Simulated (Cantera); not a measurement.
Cantera with NASA thermochemical tables; ideal gases at 1 bar, condensed phases pure. Values are per mole of reaction as written; species without (g) are pure solids or liquids, kept so even where they would boil at 1 bar.

3 SrCl2 + 2 NH4Cl ⇌ 8 HCl(g) + 3 Sr + N2(g), with ΔH° = 2377.1 kJ and ΔS° = 1317.0 J/K at 300 K.

**Question.** How far is the shortcut ΔG° ≈ ΔH°(300 K) − T·ΔS°(300 K) from the full temperature-dependent value at 498, 548, 598, 648, 698, 748 K?

**Answer.** 
```
T (K)  shortcut (kJ)  full (kJ)  difference (kJ)  difference in log10 K
-----  -------------  ---------  ---------------  ---------------------
498           1721.2     1726.2             -5.0                   0.53
548           1655.4     1663.6             -8.2                   0.78
598           1589.5     1601.3            -11.7                   1.03
648           1523.7     1539.4            -15.7                   1.27
698           1457.8     1477.9            -20.1                   1.51
748           1392.0     1416.9            -25.0                   1.74
```
The shortcut ignores the heat-capacity change of the reaction.
